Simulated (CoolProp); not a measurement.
A single-stage vapour-compression cycle with the fluid: evaporating at 286.15 K (dew point), condensing at 322.15 K (bubble point), superheat 0 K, subcooling 5 K, compressor efficiency 0.75, no pressure losses. The same conditions are run with several fluids, on thermodynamics alone (safety and materials aside).

Values from CoolProp's reference Helmholtz-energy equation of state of each fluid (CH2F2 (R32): Tillner-Roth 1997; R1123: Akasaka 2020; n-pentane: Thol 2019; vinyl chloride: Thol 2022; propylene: Lemmon 2013; R236EA: Rui 2013).

| fluid | cooling COP | pressure ratio | discharge temperature (K) | refrigerating effect (kJ/kg) | volumetric capacity (kJ/m³) |
|---|---|---|---|---|---|
| CH2F2 (R32) | 4.80 | 2.54 | 355.9 | 233 | 7720 |
| R1123 | 4.12 | 2.37 | 336.9 | 102 | 7300 |
| n-pentane | 5.36 | 3.60 | 322.4 | 303 | 403 |
| vinyl chloride | 5.40 | 2.81 | 351.5 | 285 | 2160 |
| propylene | 4.90 | 2.38 | 335.9 | 273 | 4840 |
| R236EA | 5.15 | 3.33 | 322.2 | 123 | 1100 |

The compression ends wet for: R236EA.
